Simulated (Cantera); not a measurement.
A freely propagating, adiabatic, planar premixed flame of C2H6 : O2 : N2 = 1 : 2.5 : 9.4 (molar parts), unburnt at 523 K and 760 Torr; mixture-averaged transport, grid criteria slope 0.08 and curve 0.16, no radiation.

Detailed kinetics in Cantera: GRI-Mech 3.0 (53 species, 325 reactions). Burning velocities carry a grid error of a few per cent, more on coarse grids.

### Question
What does this change do: 1 parts H2O added?

### Answer
| quantity | before | after |
|---|---|---|
| laminar burning velocity | 77.9 cm/s | 60.3 cm/s |
| thermal thickness | 0.373 mm | 0.465 mm |
| peak x(CO) | 0.0971 | 0.0849 |
| peak x(HO2) | 0.000397 | 0.000368 |
| peak x(C2H2) | 0.00435 | 0.00422 |
| peak x(CH2) | 0.000102 | 6.74e-5 |

### Question
What does this change do: N2 9.4 to 7.4 parts?

### Answer
```
quantity                     before     after
------------------------  ---------  --------
laminar burning velocity  77.9 cm/s  114 cm/s
thermal thickness          0.373 mm  0.284 mm
peak x(CO)                   0.0971     0.116
peak x(HO2)                0.000397  0.000455
peak x(C2H2)                0.00435   0.00546
peak x(CH2)                0.000102  0.000176
```
